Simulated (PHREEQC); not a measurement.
Copper plating or etch bath: speciation

Solution (20 °C): 0.014 mol CuSO4, 0.00031 mol HNO3 and 0.0092 mol KCl per kg of water. Closed to the air; pH follows from the charge balance.

Computed with PHREEQC (ion-association model, phreeqc.dat).

Each row changes one thing in this solution. This is a speciation only: nothing precipitates in the calculation.

```
case                                 pH  ionic strength (mol/kgw)  Cu+2 (mol/kgw)  SO4-2 (mol/kgw)  CuSO4 (mol/kgw)  KSO4- (mol/kgw)  SI of Sylvite (KCl)
---------------------------------  ----  ------------------------  --------------  ---------------  ---------------  ---------------  -------------------
as made                            3.72                    0.0480         0.00975          0.00950          0.00416         0.000252                -5.14
KCl from 0.0092 to 0.092 mol/kgw    ___                     0.133          0.0107          0.00960          0.00250          0.00183                -3.21
diluted 2-fold with water          3.96                    0.0257         0.00529          0.00520          0.00169          8.25e-5                -5.70
temperature from 20 to 50 °C       3.82                    0.0464         0.00930          0.00912          0.00437         0.000378                -5.30
temperature from 20 to 10 °C       3.70                    0.0486         0.00990          0.00966          0.00404         0.000215                  ___
0.0027 mol/kgw SrBr2 added         3.72                    0.0546          0.0101          0.00914          0.00384         0.000234                -5.15
CuSO4 from 0.014 to 0.021 mol/kgw  3.77                    0.0640          0.0138           0.0135          0.00709         0.000325                -5.16
```

Task: Some entries are withheld; supply them.

Result: 
- KCl from 0.0092 to 0.092 mol/kgw, pH: 3.71
- temperature from 20 to 10 °C, SI of Sylvite (KCl): -5.08

Some of these states are supersaturated (in Celestite, for instance). Away from 25 °C the constants follow the database's enthalpies or fits; those with neither stay at their 25 °C values.
